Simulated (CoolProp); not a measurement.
A simple Rankine cycle with R1234ze(E): condensing at 298.15 K, boiler at 2.1 MPa, turbine inlet 419 K, turbine efficiency 0.6, pump efficiency 0.8, no recuperator. Each further row changes one setting.

Computed with CoolProp (reference Helmholtz-energy equation of state, Thol 2016).

```csv
case,thermal efficiency (%),net work (kJ/kg),heat in (kJ/kg),turbine exit temperature (K),volume ratio over the turbine
as stated,7.5,20.5,273,384.4,4.37
condensing temperature 290.15 K,8.5,24.2,284,379.7,5.60
boiler pressure 1.47 MPa,5.9,16.5,280,394.7,2.98
turbine efficiency 0.5,6.2,16.8,273,388.0,4.42
```
